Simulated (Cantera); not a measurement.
Source: NASA polynomial tables (part measured, part estimated), evaluated in Cantera. Values are per mole of reaction as written; species without (g) are pure solids or liquids, kept so even where they would boil at 1 bar. VN, VO: taken at fixed stoichiometry.

7 VO2(g) + VN → NO2(g) + 4 V2O3

| T (K) | ΔH° (kJ) | ΔS° (J/K) | ΔG° (kJ) | log10 K |
|---|---|---|---|---|
| 800 | -2925.8 | -1126.8 | -2024.3 | 132.17 |
| 900 | ___ | ___ | ___ | ___ |
| 1000 | -2895.0 | -1092.6 | -1802.4 | 94.15 |
| 1100 | -2878.5 | -1076.8 | -1694.0 | 80.44 |
| 1200 | -2861.0 | -1061.6 | -1587.1 | 69.08 |
| 1300 | -2842.6 | -1046.9 | -1481.6 | 59.53 |
| 1400 | ___ | ___ | ___ | ___ |
| 1500 | -2802.7 | -1018.4 | -1275.1 | 44.40 |
| 1600 | -2781.2 | -1004.5 | -1174.0 | 38.33 |
| 1700 | -2758.4 | -990.7 | -1074.2 | 33.01 |
| 1800 | ___ | ___ | ___ | ___ |

Problem. What belongs in the gaps?

Solution. 
- 900, ΔH° (kJ): -2910.7
- 900, ΔS° (J/K): -1109.1
- 900, ΔG° (kJ): -1912.5
- 900, log10 K: 111.00
- 1400, ΔH° (kJ): -2823.2
- 1400, ΔS° (J/K): -1032.5
- 1400, ΔG° (kJ): -1377.7
- 1400, log10 K: 51.40
- 1800, ΔH° (kJ): -2734.6
- 1800, ΔS° (J/K): -977.1
- 1800, ΔG° (kJ): -975.8
- 1800, log10 K: 28.32
